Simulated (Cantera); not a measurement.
A closed system holds: 1 mol CH3SiH3, 0.13 mol C2H2, 6.8 mol H2.

These are equilibrium values from Cantera (NASA tables, ideal gas, pure condensed phases), not measurements of a reactor. Candidate condensed phases: C, C6H6, C7H8, C8H18, Si, SiC; 87 gas species. The feed counts by its element totals alone. The numbers say what is thermodynamically allowed, not how fast it happens.

Stable condensed phases, one row left out:

```
T in K \ P in Pa
            100    220    460   1000   2200   4600  10000  22000  46000 100000
   2600       A      A      A      A      A      A      B      B      B      C
   2450       A      A      A      A      B      B      B      B      B      B
   2300       A      B      B      B      B      B      B      B      B      B
   2150       B      B      B      B      B      B      B      B      B      B
   2000       B      B      B      B      B      B      B      B      B      B
   1850       B      B      B      B      B      B      B      B      B      B
   1700       B      B      B      B      B      B      B      B      B      B
   1550       B      B      B      B      B      B      B      B      B      B
   1400       B      B      B      B      B      B      B      B      B      B
   1100       B      B      B      B      B      B      B      B      B      C
```

A: C; B: C + SiC; C: SiC.

Task: Give the row for 1250 K.

Result: 100: C + SiC; 220: C + SiC; 460: C + SiC; 1000: C + SiC; 2200: C + SiC; 4600: C + SiC; 10000: C + SiC; 22000: C + SiC; 46000: C + SiC; 100000: C + SiC.
